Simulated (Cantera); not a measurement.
An adiabatic, constant-volume homogeneous reactor starts with C2H4 : O2 : N2 = 1 : 3.75 : 14.1 (molar parts), equivalence ratio 0.80, at 1550 K and 100000 Pa. Integrator tolerance rtol = 1e-08.

Detailed kinetics in Cantera: GRI-Mech 3.0 (53 species, 325 reactions). GRI-Mech 3.0 was tuned for natural gas; its chemistry of ethylene as a main component is partial and can be far from experiment.

What does this change do: initial temperature 1550 to 1775 K?


```
quantity                                                            before                                    after
---------------------------------  ---------------------------------------  ---------------------------------------
time of steepest temperature rise                                  28.3 µs                                  13.8 µs
temperature at 4.00 s                                               2916 K                                   2974 K
equilibrium temperature                                             2916 K                                   2974 K
x(C2H4) at 4.00 s                    <1e-12 (gas-phase equilibrium <1e-12)    <1e-12 (gas-phase equilibrium <1e-12)
x(O2) at 4.00 s                      0.0455 (gas-phase equilibrium 0.0455)    0.0464 (gas-phase equilibrium 0.0464)
x(HCN) at 4.00 s                   1.63e-9 (gas-phase equilibrium 1.63e-9)  2.31e-9 (gas-phase equilibrium 2.31e-9)
x(H2O) at 4.00 s                     0.0774 (gas-phase equilibrium 0.0774)    0.0717 (gas-phase equilibrium 0.0717)
x(NO) at 4.00 s                      0.0190 (gas-phase equilibrium 0.0190)    0.0205 (gas-phase equilibrium 0.0205)
x(OH) at 4.00 s                      0.0223 (gas-phase equilibrium 0.0223)    0.0253 (gas-phase equilibrium 0.0253)
x(NO2) at 4.00 s                   7.62e-6 (gas-phase equilibrium 7.62e-6)  7.55e-6 (gas-phase equilibrium 7.55e-6)
```

What does this change do: initial temperature 1550 to 973 K?


```csv
quantity,before,after
time of steepest temperature rise,28.3 µs,0.504 s
temperature at 4.00 s,2916 K,2753 K
equilibrium temperature,2916 K,2753 K
x(C2H4) at 4.00 s,<1e-12 (gas-phase equilibrium <1e-12),<1e-12 (gas-phase equilibrium <1e-12)
x(O2) at 4.00 s,0.0455 (gas-phase equilibrium 0.0455),0.0418 (gas-phase equilibrium 0.0418)
x(HCN) at 4.00 s,1.63e-9 (gas-phase equilibrium 1.63e-9),5.01e-10 (gas-phase equilibrium 5.01e-10)
x(H2O) at 4.00 s,0.0774 (gas-phase equilibrium 0.0774),0.0901 (gas-phase equilibrium 0.0901)
x(NO) at 4.00 s,0.0190 (gas-phase equilibrium 0.0190),0.0148 (gas-phase equilibrium 0.0148)
x(OH) at 4.00 s,0.0223 (gas-phase equilibrium 0.0223),0.0144 (gas-phase equilibrium 0.0144)
x(NO2) at 4.00 s,7.62e-6 (gas-phase equilibrium 7.62e-6),7.84e-6 (gas-phase equilibrium 7.84e-6)
```
Below about 1000 K GRI-Mech 3.0 lacks low-temperature oxidation paths.
